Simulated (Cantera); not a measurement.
A freely propagating, adiabatic, planar premixed flame of CO : H2 : CH4 : O2 : N2 = 1 : 0.72 : 0.65 : 1.8 : 6.77 (molar parts), equivalence ratio 1.2, unburnt at 700 K and 0.444 atm; mixture-averaged transport, grid criteria slope 0.08 and curve 0.16, no radiation.

Computed with Cantera and GRI-Mech 3.0 (53 species, 325 reactions). Burning velocities carry a grid error of a few per cent, more on coarse grids.

Task: Predict: laminar burning velocity; thermal thickness; peak x(H2O2); peak x(CH2O); peak x(O).

Result: 
| Property | Value |
|---|---|
| laminar burning velocity | 382 cm/s |
| thermal thickness | 0.543 mm |
| peak x(H2O2) | 2.57e-6 |
| peak x(CH2O) | 0.000800 |
| peak x(O) | 0.0101 |
